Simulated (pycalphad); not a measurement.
Phase fractions of Ti-7.029V-6.069Si (wt.%)

Source of the numbers: pycalphad with the COST 507 light-alloy database (1999); pressure 1 atm. The data set is of 1999 and partly superseded. Not assessed as a whole: an extrapolation from subsystems, which can miss ternary compounds. Phase fractions are per mole of atoms. Diffusion is slow at the low end, where real alloys seldom reach equilibrium.

```csv
T (K),liquid,bcc,SI3TI5,SITI3,hcp
1750,1.000,-,-,-,-
1650,0.817,0.183,-,-,-
1550,-,0.861,0.139,-,-
1450,-,0.845,0.155,-,-
1350,-,0.829,0.171,-,-
1250,-,0.711,-,0.289,-
1150,-,0.682,-,0.318,-
1050,-,0.657,-,0.343,-
950,-,0.414,-,0.365,0.221
850,-,?,-,?,?
750,-,?,-,?,?
650,-,0.078,-,0.392,0.530
550,-,0.070,-,0.393,0.537
```

Question: Complete the blanks.

Answer: 
- 850, bcc: 0.194
- 850, SITI3: 0.380
- 850, hcp: 0.426
- 750, bcc: 0.104
- 750, SITI3: 0.390
- 750, hcp: 0.506

Database names, with the compositions (at.%) that they take in these runs: SI3TI5: Ti 64 Si 36; SITI3: Ti 75 Si 25.
